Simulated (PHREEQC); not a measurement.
## Copper plating or etch bath (model solution)

Consider water at 89 °C with 1.8 mmol/kgw CuCl2 and 0.44 mmol/kgw FeCl3. Closed to the air; pH follows from the charge balance.

Equilibrium calculation in PHREEQC: ion-association model, phreeqc.dat.

Task: Give the saturation index SI = log(IAP/K) of Goethite (FeOOH), Hematite (Fe2O3), before anything precipitates. Which could form?

Result: Goethite +5.95; Hematite +14.15. Supersaturated: Goethite, Hematite. (pH 3.16.)

At this temperature some constants are extrapolated from 25 °C, and those without enthalpy data are left unchanged.
